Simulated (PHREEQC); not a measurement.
Predominance of Cu at 25 °C: total Cu 0.002 mol/kgw, in an inert sodium salt; pH is set by adding NaOH or an inert acid, and the ionic strength runs from 0.018 to 0.60 mol/kgw over the map. No CO2 enters from the air. The second axis is log10 of total S(6) in mol/kgw; Cu is present as Cu(2), under 0.21 atm of O2. Solids allowed: Tenorite, Brochantite, Antlerite, Chalcanthite. Others were left out.  Each point names the form that holds most of the Cu.

Model: ion-association model, wateq4f.dat, run in PHREEQC.

```
log total S(6) | pH from 4 to 13 in steps of 0.56
  -0.9 | B B B C C A A A A A A A A A A A A
 -1.32 | B B B C C A A A A A A A A A A A A
 -1.73 | B B B C C A A A A A A A A A A A A
 -2.15 | B B B C C A A A A A A A A A A A A
 -2.57 | B B B C A A A A A A A A A A A A A
 -2.98 | B B B C A A A A A A A A A A A A A
  -3.4 | B B B A A A A A A A A A A A A A A
 -3.82 | B B B A A A A A A A A A A A A A A
 -4.23 | B B B A A A A A A A A A A A A A A
 -4.65 | B B B A A A A A A A A A A A A A A
 -5.07 | B B B A A A A A A A A A A A A A A
 -5.48 | B B B A A A A A A A A A A A A A A
  -5.9 | B B B A A A A A A A A A A A A A A
```

Key: A = Tenorite (solid), B = Cu+2, C = Brochantite (solid).

Phases and species missing from the database can't appear, and slow reactions may keep a real system off this map.
